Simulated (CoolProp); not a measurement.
A single-stage vapour-compression cycle with 1-butene: evaporating at 228.15 K (dew point), condensing at 255.15 K (bubble point), superheat 0 K, subcooling 8 K, compressor efficiency 0.9, no pressure losses. Each further row changes one setting.

Model: reference Helmholtz-energy equation of state, Lemmon 2005, in CoolProp. It is a short technical equation, of lower accuracy than the large ones.

| case | cooling COP | pressure ratio | discharge temperature (K) | refrigerating effect (kJ/kg) | volumetric capacity (kJ/m³) |
|---|---|---|---|---|---|
| as stated | 7.31 | 3.78 | 269.5 | 387 | 193 |
| evaporating temperature 233.15 K | 9.31 | 2.87 | 266.2 | ? | 252 |
| condensing temperature 250.15 K | 9.11 | 3.03 | 262.5 | 398 | 198 |
| subcooling 13 K | ? | 3.78 | 269.5 | 398 | 198 |
| superheat 10 K | 7.23 | 3.78 | 279.9 | ? | 190 |
| compressor efficiency 0.8 | 6.50 | 3.78 | 274.0 | 387 | 193 |

**Question.** Fill in the missing entries.

**Answer.** 
- evaporating temperature 233.15 K, refrigerating effect (kJ/kg): 393
- subcooling 13 K, cooling COP: 7.51
- superheat 10 K, refrigerating effect (kJ/kg): 400
